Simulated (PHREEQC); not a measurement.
Part of a PHREEQC output (ion-association model, wateq4f.dat) (species under 1e-09 mol/kgw left out):

```
Initial solution 1.

-----------------------------Solution composition------------------------------

	Elements           Molality       Moles

	F                 1.102e-01   1.102e-01
	K                 1.600e-04   1.600e-04

----------------------------Description of solution----------------------------

                                       pH  =   2.106      Charge balance
                                       pe  =   4.000
                        Activity of water  =   0.998
                 Ionic strength (mol/kgw)  =   8.697e-03
                       Mass of water (kg)  =   1.000e+00
                 Total alkalinity (eq/kg)  =  -1.100e-01
                       Temperature (°C)  =  25.00
                  Electrical balance (eq)  =  -4.888e-16
 Percent error, 100*(Cat-|An|)/(Cat+|An|)  =  -0.00
                               Iterations  =   9
                                  Total H  = 1.111224e+02
                                  Total O  = 5.550622e+01

----------------------------Distribution of species----------------------------

                                               Log       Log       Log    mole V
   Species          Molality    Activity  Molality  Activity     Gamma  cm³/mol

   H+              8.537e-03   7.834e-03    -2.069    -2.106    -0.037      0.00
   H2O             5.551e+01   9.982e-01     1.744    -0.001     0.000     18.07
F             1.102e-01
   HF              7.228e-02   7.243e-02    -1.141    -1.140     0.001     (0)
   H2F2            1.364e-02   1.367e-02    -1.865    -1.864     0.001     (0)
   F-              6.805e-03   6.164e-03    -2.167    -2.210    -0.043     (0)
   HF2-            1.891e-03   1.713e-03    -2.723    -2.766    -0.043     (0)
K             1.600e-04
   K+              1.600e-04   1.450e-04    -3.796    -3.839    -0.043     (0)

------------------------------Saturation indices-------------------------------

  Phase               SI** log IAP   log K(298 K,   1 atm)

  H2(g)           -12.21    -15.36   -3.15  H2
  H2O(g)           -1.51     -0.00    1.51  H2O
  O2(g)           -58.77    -61.66   -2.89  O2

**For a gas, SI = log10(fugacity). Fugacity = pressure * phi / 1 atm.
  For ideal gases, phi = 1.
```

Problem. What share of the F does its main species hold, and what mean charge does dissolved F carry?

Solution. HF holds 66 % of the F; over all its species the charge per F is -0.08.

This is a speciation only: nothing precipitates in the calculation. wateq4f.dat counts part of the HF as a dimer, H2F2, which phreeqc.dat doesn't know; its constant is uncertain. Rows of some solids may be left out of the saturation table. The pe isn't typed and stays at its default of 4, so the indices of metals, sulfur and redox gases mean little.
